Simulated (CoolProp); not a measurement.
The fluid at 293.15 K and 0.264 MPa is compressed adiabatically to 1.31 MPa with isentropic efficiency 0.7. The same conditions are run with several fluids, on thermodynamics alone (safety and materials aside).

Values from CoolProp's reference Helmholtz-energy equation of state of each fluid (oxygen: Schmidt 1985; hydrogen sulfide: Lemmon 2006; C2F6 (R116): Lemmon 2006; R22: Kamei 1995; R1123: Akasaka 2020).

| fluid | work (kJ/kg) | final temperature (K) | final density (kg/m³) |
|---|---|---|---|
| oxygen | 220 | (withheld) | 9.56 |
| hydrogen sulfide | 195 | 484.4 | 11.3 |
| C2F6 (R116) | 40.8 | (withheld) | 67.6 |
| R22 | 68.4 | 398.6 | 36.9 |
| R1123 | (withheld) | 378.7 | 36.5 |

**Question.** What belongs in the gaps?

**Answer.** 
- oxygen, final temperature (K): 526.0
- C2F6 (R116), final temperature (K): 349.4
- R1123, work (kJ/kg): 71.2

Above 300 K oxygen's equation is extrapolated.
